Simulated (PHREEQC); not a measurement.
Part of a PHREEQC output (ion-association model, phreeqc.dat) (species under 1e-09 mol/kgw left out):

```
Initial solution 1.

-----------------------------Solution composition------------------------------

	Elements           Molality       Moles

	C(4)              1.000e-03   1.000e-03
	F                 1.500e-03   1.500e-03
	K                 1.000e-03   1.000e-03
	Na                1.500e-03   1.500e-03

----------------------------Description of solution----------------------------

                                       pH  =   8.201      Charge balance
                                       pe  =   4.000
    Specific Conductance (µS/cm,  30°C)  = 296
                        Density (g/cm³)  =   0.99618
                               Volume (L)  =   1.00400
                        Activity of water  =   1.000
                 Ionic strength (mol/kgw)  =   2.507e-03
                       Mass of water (kg)  =   1.000e+00
                 Total alkalinity (eq/kg)  =   1.000e-03
                       Total CO2 (mol/kg)  =   1.000e-03
                       Temperature (°C)  =  30.00
                           Pressure (atm)  = 10.00
                  Electrical balance (eq)  =  -8.427e-12
 Percent error, 100*(Cat-|An|)/(Cat+|An|)  =  -0.00
                               Iterations  =   5
                                  Total H  = 1.110134e+02
                                  Total O  = 5.550921e+01

----------------------------Distribution of species----------------------------

                                               Log       Log       Log    mole V
   Species          Molality    Activity  Molality  Activity     Gamma  cm³/mol

   OH-             2.487e-06   2.352e-06    -5.604    -5.629    -0.024     -3.91
   H+              6.625e-09   6.292e-09    -8.179    -8.201    -0.022      0.00
   H2O             5.551e+01   9.999e-01     1.744    -0.000     0.000     18.09
C(4)          1.000e-03
   HCO3-           9.772e-04   9.254e-04    -3.010    -3.034    -0.024     25.04
   CO2             1.227e-05   1.227e-05    -4.911    -4.911     0.000     34.67
   CO3-2           9.527e-06   7.662e-06    -5.021    -5.116    -0.095     -4.83
   NaHCO3          7.228e-07   7.232e-07    -6.141    -6.141     0.000      1.80
   NaCO3-          2.735e-07   2.587e-07    -6.563    -6.587    -0.024     -0.53
F             1.500e-03
   F-              1.499e-03   1.417e-03    -2.824    -2.849    -0.024     -1.24
   NaF             1.151e-06   1.152e-06    -5.939    -5.939     0.000      7.46
   HF              1.456e-08   1.457e-08    -7.837    -7.836     0.000     12.73
K             1.000e-03
   K+              1.000e-03   9.456e-04    -3.000    -3.024    -0.024      9.20
Na            1.500e-03
   Na+             1.498e-03   1.418e-03    -2.825    -2.848    -0.024     -1.18
   NaF             1.151e-06   1.152e-06    -5.939    -5.939     0.000      7.46
   NaHCO3          7.228e-07   7.232e-07    -6.141    -6.141     0.000      1.80
   NaCO3-          2.735e-07   2.587e-07    -6.563    -6.587    -0.024     -0.53

------------------------------Saturation indices-------------------------------

  Phase               SI** log IAP   log K(303 K,  10 atm)

  CO2(g)           -3.38     -4.91   -1.53  CO2
  H2(g)           -24.46    -27.58   -3.12  H2
  H2O(g)           -1.37     -0.00    1.37  H2O
  O2(g)           -32.71    -35.64   -2.93  O2

**For a gas, SI = log10(fugacity). Fugacity = pressure * phi / 1 atm.
  For ideal gases, phi = 1.
```

What share of the C does its main species hold, and what mean charge does dissolved C carry?

HCO3- holds 98 % of the C; over all its species the charge per C is -1.00.

Precipitation was switched off in this run. Rows of some solids may be left out of the saturation table. The pe isn't typed and stays at its default of 4, so the indices of metals, sulfur and redox gases mean little.
